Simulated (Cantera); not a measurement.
A closed system holds: 1 mol acetone, 3.2 mol H2, equilibrated at 2325 K and 75.0 Torr.

Method: chemical equilibrium by Gibbs-energy minimisation in Cantera with the NASA 1993 tables (ideal gas, pure condensed phases). Candidate condensed phases: C, C6H6, C7H8, C8H18, H2O; 110 gas species. The feed counts by its element totals alone. Equilibrium is a limit: real reactors are often held back by kinetics, nucleation or transport.

Base state: H2 0.828, CO 0.137, H 0.0316, C2H2 (acetylene) 0.00405, CH4 1.40e-5 (mole fractions); condensed: C(graphite).

**Question.** What changes in the equilibrium state with this change: acetone replaced by C2H6?

**Answer.** 
```csv
species,before,after
H2,0.828,0.961
H,0.0316,0.0341
C2H2 (acetylene),0.00405,0.00470
CO,0.137,0
CH4,1.40e-5,1.88e-5
CH3,9.99e-6,1.25e-5
"C(graphite), mol",1.94,1.94
```
